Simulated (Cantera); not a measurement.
Input: 1 mol TiCl₄, 21 mol N₂, equilibrated at 1500 K and 79.0 Pa.

Method: chemical equilibrium by Gibbs-energy minimisation in Cantera with the NASA 1993 tables (ideal gas, pure condensed phases). Candidate condensed phases: Ti, TiCl₂, TiCl₃, TiCl₄, TiN; 9 gas species. The tables' values for TiCl₂ are old estimates; treat these amounts as uncertain. Rates play no part.

Base state: N₂ 0.942, TiCl₄ 0.0314, TiCl₃ 0.0135, Cl 0.0134, Cl₂ 4.16e-5, TiCl₂ 1.13e-5 (mole fractions); condensed: gas only.

**Question.** What changes in the equilibrium state with this change: TiCl₄ replaced by Ti?

**Answer.** 
| species | before | after |
|---|---|---|
| N₂ | 0.942 | 1.00 |
| TiCl₄ | 0.0314 | 0 |
| TiCl₃ | 0.0135 | 0 |
| Cl | 0.0134 | 0 |
| Cl₂ | 4.16e-5 | 0 |
| TiCl₂ | 1.13e-5 | 0 |
| TiN(s), mol | 0 | 1.00 |
TiN: taken at fixed stoichiometry.
